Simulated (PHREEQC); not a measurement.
Solution (67 °C): 0.0011 mol BaCl2, 0.0058 mol CO2 and 8.1e-05 mol MgSO4 per kg of water. Closed to the air; pH follows from the charge balance.

Model: ion-association model, wateq4f.dat, run in PHREEQC.

```json
[
 {"quantity": "pH", "before": "4.27", "after": "4.27"},
 {"quantity": "SO4-2 (mol/kgw)", "before": "6.00e-5", "after": "7.19e-5"},
 {"quantity": "MgSO4 (mol/kgw)", "before": "1.66e-6", "after": "2.51e-6"},
 {"quantity": "HSO4- (mol/kgw)", "before": "7.30e-7", "after": "9.45e-7"},
 {"quantity": "MgOH+ (mol/kgw)", "before": "1.20e-10", "after": "1.32e-10"},
 {"quantity": "SI of Epsomite (MgSO4:7H2O)", "before": "-6.68", "after": "-6.50"},
 {"quantity": "SI of Brucite (Mg(OH)2)", "before": "-10.07", "after": "-10.01"}
]
```

Task: What was changed between the two runs?
A) temperature from 67 to 40 °C
B) BaCl2 from 0.0011 to 0.00022 mol/kgw
C) CO2 left out

Result: B, BaCl2 from 0.0011 to 0.00022 mol/kgw

This is a speciation only: nothing precipitates in the calculation. Some of these states are supersaturated (in Barite, for instance). At this temperature some constants are extrapolated from 25 °C, and those without enthalpy data are left unchanged.
